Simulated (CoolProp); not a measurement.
A single-stage vapour-compression cycle with the fluid: evaporating at 215.15 K (dew point), condensing at 241.15 K (bubble point), superheat 8 K, subcooling 2 K, compressor efficiency 0.9, no pressure losses. The same conditions are run with several fluids, on thermodynamics alone (safety and materials aside).

The numbers come from the reference Helmholtz-energy equation of state of each fluid (R152A: Outcalt 1996; CHF3 (R23): Penoncello 2003; propane: Lemmon 2009; propylene: Lemmon 2013; CH2F2 (R32): Tillner-Roth 1997; isobutane: Bücker 2006) in CoolProp.

| fluid | cooling COP | pressure ratio | discharge temperature (K) | refrigerating effect (kJ/kg) | volumetric capacity (kJ/m³) |
|---|---|---|---|---|---|
| R152A | 6.77 | 4.13 | … | 327 | 200 |
| CHF3 (R23) | 6.41 | 2.76 | 274.5 | 192 | 2680 |
| propane | 6.82 | 3.27 | 266.1 | 399 | 458 |
| propylene | 6.77 | 3.18 | 270.3 | 408 | 582 |
| CH2F2 (R32) | 6.53 | 3.47 | 295.4 | … | … |
| isobutane | 6.89 | 4.05 | 261.5 | 364 | 120 |

### Question
What belongs in the gaps?

### Answer

- R152A, discharge temperature (K): 277.7
- CH2F2 (R32), refrigerating effect (kJ/kg): 357
- CH2F2 (R32), volumetric capacity (kJ/m³): 747
